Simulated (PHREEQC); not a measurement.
PHREEQC input (ion-association model, phreeqc.dat):

```
SOLUTION 1
  temp 15
  units mol/kgw
  pH 7 charge
  N(5) 0.58
  Cd 0.29
  F 0.0024
  Na 0.0012
  Cl 0.14
  K 0.14
END
```

Output:

```
Initial solution 1.

-----------------------------Solution composition------------------------------

	Elements           Molality       Moles

	Cd                2.900e-01   2.900e-01
	Cl                1.400e-01   1.400e-01
	F                 2.400e-03   2.400e-03
	K                 1.400e-01   1.400e-01
	N(5)              5.800e-01   5.800e-01
	Na                1.200e-03   1.200e-03

----------------------------Description of solution----------------------------

                                       pH  =   3.265      Charge balance
                                       pe  =   4.000
    Specific Conductance (µS/cm,  15°C)  = 31869
                        Density (g/cm³)  =   1.06036
                               Volume (L)  =   1.01765
                        Activity of water  =   0.983
                 Ionic strength (mol/kgw)  =   6.836e-01
                       Mass of water (kg)  =   1.000e+00
                 Total alkalinity (eq/kg)  =  -1.200e-03
                       Temperature (°C)  =  15.00
                  Electrical balance (eq)  =   1.428e-16
 Percent error, 100*(Cat-|An|)/(Cat+|An|)  =   0.00
                               Iterations  =  11
                                  Total H  = 1.110136e+02
                                  Total O  = 5.724622e+01

----------------------------Distribution of species----------------------------

                                               Log       Log       Log    mole V
   Species          Molality    Activity  Molality  Activity     Gamma  cm³/mol

   H+              7.169e-04   5.428e-04    -3.145    -3.265    -0.121      0.00
   OH-             1.342e-11   8.217e-12   -10.872   -11.085    -0.213     -3.20
   H2O             5.551e+01   9.832e-01     1.744    -0.007     0.000     18.03
Cd            2.900e-01
   Cd+2            1.284e-01   4.091e-02    -0.891    -1.388    -0.497    -18.23
   CdCl+           9.875e-02   7.419e-02    -1.005    -1.130    -0.124      7.68
   CdNO3+          5.721e-02   4.299e-02    -1.242    -1.367    -0.124     18.66
   CdCl2           5.001e-03   5.853e-03    -2.301    -2.233     0.068     23.14
   CdF+            5.654e-04   4.248e-04    -3.248    -3.372    -0.124     (0)
   CdCl3-          8.270e-05   6.213e-05    -4.082    -4.207    -0.124     78.32
   CdF2            7.519e-07   8.801e-07    -6.124    -6.055     0.068     (0)
   CdOHCl          3.804e-08   4.453e-08    -7.420    -7.351     0.068     (0)
   Cd2OH+3         8.550e-09   6.521e-10    -8.068    -9.186    -1.118     (0)
   CdOH+           3.809e-09   2.861e-09    -8.419    -8.543    -0.124     (0)
   Cd(OH)2         5.123e-16   5.996e-16   -15.291   -15.222     0.068     (0)
   Cd(OH)3-        1.622e-25   1.219e-25   -24.790   -24.914    -0.124     (0)
   Cd(OH)4-2       6.175e-36   1.967e-36   -35.209   -35.706    -0.497     (0)
Cl            1.400e-01
   CdCl+           9.875e-02   7.419e-02    -1.005    -1.130    -0.124      7.68
   Cl-             3.100e-02   1.966e-02    -1.509    -1.706    -0.198     18.36
   CdCl2           5.001e-03   5.853e-03    -2.301    -2.233     0.068     23.14
   CdCl3-          8.270e-05   6.213e-05    -4.082    -4.207    -0.124     78.32
   CdOHCl          3.804e-08   4.453e-08    -7.420    -7.351     0.068     (0)
F             2.400e-03
   F-              1.347e-03   8.248e-04    -2.870    -3.084    -0.213     -0.82
   CdF+            5.654e-04   4.248e-04    -3.248    -3.372    -0.124     (0)
   HF              4.810e-04   5.630e-04    -3.318    -3.250     0.068     11.97
   HF2-            2.167e-06   1.628e-06    -5.664    -5.788    -0.124     22.17
   CdF2            7.519e-07   8.801e-07    -6.124    -6.055     0.068     (0)
   NaF             3.514e-07   4.113e-07    -6.454    -6.386     0.068      6.83
H(0)          3.951e-18
   H2              1.975e-18   2.312e-18   -17.704   -17.636     0.068     28.62
K             1.400e-01
   K+              1.400e-01   8.775e-02    -0.854    -1.057    -0.203      9.31
N(5)          5.800e-01
   NO3-            5.228e-01   3.085e-01    -0.282    -0.511    -0.229     29.20
   CdNO3+          5.721e-02   4.299e-02    -1.242    -1.367    -0.124     18.66
Na            1.200e-03
   Na+             1.200e-03   8.667e-04    -2.921    -3.062    -0.141     -1.02
   NaF             3.514e-07   4.113e-07    -6.454    -6.386     0.068      6.83
   NaOH            6.084e-25   7.122e-25   -24.216   -24.147     0.068     (0)
O(0)          0.000e+00
   O2              0.000e+00   0.000e+00   -60.530   -60.462     0.068     29.51

------------------------------Saturation indices-------------------------------

  Phase               SI** log IAP   log K(288 K,   1 atm)

  Cd(OH)2          -8.52      5.13   13.65  Cd(OH)2
  H2(g)           -14.56    -17.64   -3.07  H2
  H2O(g)           -1.78     -0.01    1.77  H2O
  Halite           -6.33     -4.77    1.56  NaCl
  O2(g)           -57.65    -60.46   -2.81  O2
  Sylvite          -3.61     -2.76    0.85  KCl

**For a gas, SI = log10(fugacity). Fugacity = pressure * phi / 1 atm.
  For ideal gases, phi = 1.
```

Precipitation was switched off in this run. Rows of some solids may be left out of the saturation table. The pe isn't typed and stays at its default of 4, so the indices of metals, sulfur and redox gases mean little. The printed conductance leaves out ions that have no diffusion coefficient in the database. Solids whose constants lack an enthalpy keep their 25 °C log K in the table.
